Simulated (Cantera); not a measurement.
A Cantera script and what it prints.

```python
import numpy as np
import cantera as ct

gas_names = """
    C CF CF2 CF3 CF4 CH CHF3 CH2 CH2F2 CH3 CH3F CH4 C2 C2F2 C2F4 C2H C2HF C2H2,acetylene C2H2,vinylidene
    C2H3,vinyl C2H4 C2H5 C2H6 C3 C3H3,propargyl C3H4,allene C3H4,propyne C3H4,cyclo- C3H5,allyl
    C3H6,propylene C3H6,cyclo- C3H7,n-propyl C3H7,i-propyl C3H8 C4 C4H2 C4H4,1,3-cyclo- C4H6,butadiene
    C4H6,2-butyne C4H6,cyclo- C4H8,1-butene C4H8,cis2-buten C4H8,tr2-butene C4H8,isobutene C4H8,cyclo-
    C4H9,n-butyl C4H9,i-butyl C4H9,s-butyl C4H9,t-butyl C4H10,isobutane C4H10,n-butane C5 C5H6,1,3cyclo-
    C5H8,cyclo- C5H10,1-pentene C5H10,cyclo- C5H11,pentyl C5H11,t-pentyl C5H12,n-pentane C5H12,i-pentane
    CH3C(CH3)2CH3 C6H2 C6H5,phenyl C6H6 C6H10,cyclo- C6H12,1-hexene C6H12,cyclo- C6H13,n-hexyl
    C7H7,benzyl C7H8 C7H14,1-heptene C7H15,n-heptyl C7H16,n-heptane C8H8,styrene C8H10,ethylbenz
    C8H16,1-octene C8H17,n-octyl C8H18,isooctane C8H18,n-octane C9H19,n-nonyl C10H8,naphthale
    C10H21,n-decyl C12H9,o-bipheny C12H10,bipheny F F2 H HF H2 H2F2 H3F3 H4F4 H5F5 H6F6 H7F7
""".split()
cond_names = """
    C(gr) C6H6(L) C7H8(L) C8H18(L),n-octa
""".split()


def load(file, names, dense=False):
    # The tables refer to 1 bar. Condensed volumes are neglected.
    table = {s.name: s for s in ct.Species.list_from_file(file)}
    out = []
    for n in names:
        d = dict(table[n].input_data)
        d["thermo"] = dict(d["thermo"], **{"reference-pressure": 1e5})
        if dense:
            d["equation-of-state"] = {"model": "constant-volume", "density": "1e6 g/cm^3"}
        out.append(ct.Species.from_dict(d))
    return out


gas = ct.Solution(thermo="ideal-gas", species=load("nasa_gas.yaml", gas_names))
cond = {s.name: ct.Solution(thermo="fixed-stoichiometry", species=[s], name=s.name)
        for s in load("nasa_condensed.yaml", cond_names, dense=True)}
atoms = {
    'CH3F': {'C': 1, 'H': 3, 'F': 1},
    'F2': {'F': 2},
    'H2': {'H': 2},
}
top_T = {'C(gr)': 4500}  # K; cautious upper limits of use, not melting points


def equilibrate(T, P, feed):
    n = {}
    for name, mol in feed.items():
        for a, k in atoms[name].items():
            n[a] = n.get(a, 0.0) + k * mol
    gas.TPX = T, P, n
    mass = sum(n.values()) * gas.mean_molecular_weight
    gas.equilibrate("TP")
    valid = [c for c in cond.values() if c.min_temp <= T <= top_T.get(c.name, c.max_temp)]
    mix = ct.Mixture([(gas, mass / gas.mean_molecular_weight)] + [(c, 0.0) for c in valid])
    mix.T, mix.P = T, P
    mix.equilibrate("TP", solver="vcs", rtol=1e-11, max_steps=5000)
    return mix


results = []
feed = {'CH3F': 1, 'F2': 0.032, 'H2': 12}  # mol
P = 13332.2  # Pa
for T in [1325, 1475, 1625, 1775, 1925, 2075, 2225, 2375, 2525, 2675, 2825, 2975]:
    mix = equilibrate(T, P, feed)
    results.append((T, P, feed, dict(zip(mix.species_names, mix.species_moles))))

top = {s: max(r[3][s] / sum(r[3][g] for g in gas_names) for r in results) for s in gas_names}
cols = sorted((s for s in top if top[s] > 1e-05), key=lambda s: -top[s])[:5]
seen = [c for c in cond_names if any(r[3].get(c, 0) > 1e-12 for r in results)]
print("log10 of partial pressures in bar; condensed amounts in mol")
print(f"{'T/K':>10s}" + "".join(f"{s[:9]:>10s}" for s in cols + seen))
for T, P, feed, n in results:
    ng = sum(n[g] for g in gas_names)
    print(f"{T:10.4g}" + "".join(f"{np.log10(max(n[s] / ng * P / 1e5, 1e-99)):10.3f}" for s in cols)
          + "".join(f"{n.get(c, 0):10.4g}" for c in seen))
```

Result:

```
log10 of partial pressures in bar; condensed amounts in mol
       T/K        H2         H        HF C2H2,acet       C2H     C(gr)
      1325    -0.910    -6.241    -1.995    -6.980   -15.571    0.9893
      1475    -0.910    -5.342    -1.995    -6.086   -13.311    0.9952
      1625    -0.910    -4.606    -1.995    -5.359   -11.471    0.9967
      1775    -0.910    -3.993    -1.995    -4.756    -9.944    0.9949
      1925    -0.911    -3.475    -1.996    -4.250    -8.657    0.9872
      2075    -0.913    -3.031    -1.997    -3.819    -7.558    0.9673
      2225    -0.918    -2.648    -1.999    -3.451    -6.611     0.924
      2375    -0.929    -2.315    -2.003    -3.136    -5.787    0.8413
      2525    -0.948    -2.026    -2.011    -2.868    -5.068    0.6985
      2675    -0.980    -1.777    -2.024    -2.647    -4.437    0.4717
      2825    -1.030    -1.564    -2.043    -2.471    -3.886    0.1304
      2975    -1.099    -1.385    -2.071    -2.479    -3.545         0
```

Method: chemical equilibrium by Gibbs-energy minimisation in Cantera with the NASA 1993 tables (ideal gas, pure condensed phases).
